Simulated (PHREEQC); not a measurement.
Synthetic water in mg/L, 30 °C, pH 3.11, pe 11.1:

| constituent | mg/L |
|---|---|
| Na | 238 |
| K | 0.474 |
| Ca | 151 |
| Mg | 27.9 |
| Cl | 36.1 |
| S(6) as SO4 | 945 |
| Zn | 0.432 |
| Sr | 2.01 |
| Si as SiO2 | 0.209 |

Valence states are taken as typed.

All values are PHREEQC results (ion-association model, phreeqc.dat), not measurements.

```csv
quantity,before,after
ionic strength (mol/kgw),0.0286,0.0267
SO4-2 (mol/kgw),0.00770,0.00814
CaSO4 (mol/kgw),0.00109,0.000579
Mg+2 (mol/kgw),0.000721,0.000696
MgSO4 (mol/kgw),0.000429,0.000453
SI of Gypsum (CaSO4:2H2O),-0.64,-0.92
SI of Celestite (SrSO4),-0.77,-0.74
```

Problem. What was changed between the two runs?
(A) Ca from 151 to 75.5 mg/L
(B) all concentrations times 3 at the same typed pH
(C) Sr from 2.01 to 1 mg/L

Solution. A, Ca from 151 to 75.5 mg/L

This is a speciation only: nothing precipitates in the calculation.
